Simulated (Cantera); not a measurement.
## Dilute partial oxidation

A perfectly stirred reactor is fed with CH2O : O2 : N2 = 0.0062 : 0.0051 : 1 (molar parts), at 500000 Pa; it is held at 1475 K, and followed from long to short residence time.

Computed with Cantera and GRI-Mech 3.0 (53 species, 325 reactions).

```tsv
τ (s)	x CH2O	x O2	x CH4	x NO	x H2O2	x C2H4
1.3	1.65e-7	6.39e-6	2.87e-10	6.89e-7	2.72e-10	<1e-12
0.79	2.14e-7	8.51e-6	4.05e-10	8.09e-7	4.35e-10	<1e-12
0.48	2.77e-7	1.14e-5	5.69e-10	9.47e-7	6.94e-10	<1e-12
0.29	3.61e-7	1.55e-5	7.97e-10	1.11e-6	1.11e-9	<1e-12
0.18	4.65e-7	2.10e-5	1.09e-9	1.27e-6	1.71e-9	<1e-12
0.11	6.05e-7	2.89e-5	1.50e-9	1.46e-6	2.66e-9	<1e-12
0.065	8.05e-7	4.12e-5	2.08e-9	1.68e-6	4.21e-9	<1e-12
0.039	1.07e-6	5.89e-5	2.85e-9	1.90e-6	6.47e-9	<1e-12
0.024	1.40e-6	8.33e-5	3.79e-9	2.10e-6	9.56e-9	<1e-12
0.014	1.92e-6	0.000123	5.17e-9	2.32e-6	1.44e-8	<1e-12
0.0087	2.54e-6	0.000173	6.75e-9	2.47e-6	2.02e-8	<1e-12
```
x: mole fraction; the columns are a selection and need not sum to one.
